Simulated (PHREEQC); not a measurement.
Part of a PHREEQC output (ion-association model, phreeqc.dat) (species under 1e-09 mol/kgw left out):

```
Initial solution 1.

-----------------------------Solution composition------------------------------

	Elements           Molality       Moles

	C(4)              1.400e-03   1.400e-03
	Cl                5.300e-04   5.300e-04
	K                 5.300e-04   5.300e-04
	N(-3)             8.800e-03   8.800e-03
	Na                1.400e-03   1.400e-03

----------------------------Description of solution----------------------------

                                       pH  =  10.230      Charge balance
                                       pe  =   4.000
    Specific Conductance (µS/cm,  25°C)  = 358
                        Density (g/cm³)  =   0.99712
                               Volume (L)  =   1.00320
                        Activity of water  =   1.000
                 Ionic strength (mol/kgw)  =   3.471e-03
                       Mass of water (kg)  =   1.000e+00
                 Total alkalinity (eq/kg)  =   1.020e-02
                       Total CO2 (mol/kg)  =   1.400e-03
                       Temperature (°C)  =  25.00
                  Electrical balance (eq)  =  -3.373e-13
 Percent error, 100*(Cat-|An|)/(Cat+|An|)  =  -0.00
                               Iterations  =   7
                                  Total H  = 1.110406e+02
                                  Total O  = 5.551060e+01

----------------------------Distribution of species----------------------------

                                               Log       Log       Log    mole V
   Species          Molality    Activity  Molality  Activity     Gamma  cm³/mol

   OH-             1.833e-04   1.718e-04    -3.737    -3.765    -0.028     -4.08
   H2O             5.551e+01   9.998e-01     1.744    -0.000     0.000     18.07
C(4)          1.400e-03
   HCO3-           7.068e-04   6.639e-04    -3.151    -3.178    -0.027     24.71
   CO3-2           6.790e-04   5.285e-04    -3.168    -3.277    -0.109     -5.17
   NaCO3-          1.365e-05   1.280e-05    -4.865    -4.893    -0.028     -0.99
   NaHCO3          4.852e-07   4.856e-07    -6.314    -6.314     0.000      1.80
   CO2             8.789e-08   8.796e-08    -7.056    -7.056     0.000     34.43
Cl            5.300e-04
   Cl-             5.300e-04   4.969e-04    -3.276    -3.304    -0.028     18.10
K             5.300e-04
   K+              5.300e-04   4.968e-04    -3.276    -3.304    -0.028      9.03
N(-3)         8.800e-03
   NH3             7.924e-03   7.931e-03    -2.101    -2.101     0.000     24.42
   NH4+            8.758e-04   8.199e-04    -3.058    -3.086    -0.029     17.99
Na            1.400e-03
   Na+             1.386e-03   1.301e-03    -2.858    -2.886    -0.028     -1.44
   NaCO3-          1.365e-05   1.280e-05    -4.865    -4.893    -0.028     -0.99
   NaHCO3          4.852e-07   4.856e-07    -6.314    -6.314     0.000      1.80

------------------------------Saturation indices-------------------------------

  Phase               SI** log IAP   log K(298 K,   1 atm)

  CO2(g)           -5.59     -7.06   -1.47  CO2
  H2(g)           -28.51    -31.61   -3.10  H2
  H2O(g)           -1.50     -0.00    1.50  H2O
  Halite           -7.76     -6.19    1.57  NaCl
  NH3(g)           -3.90     -2.10    1.80  NH3
  O2(g)           -26.27    -29.16   -2.89  O2
  Sylvite          -7.51     -6.61    0.90  KCl

**For a gas, SI = log10(fugacity). Fugacity = pressure * phi / 1 atm.
  For ideal gases, phi = 1.
```

**Question.** What share of the N does its main species hold, and what mean charge does dissolved N carry?

**Answer.** NH3 holds 90 % of the N; over all its species the charge per N is 0.10.

No solid was allowed to form. Rows of some solids may be left out of the saturation table. The pe isn't typed and stays at its default of 4, so the indices of metals, sulfur and redox gases mean little.
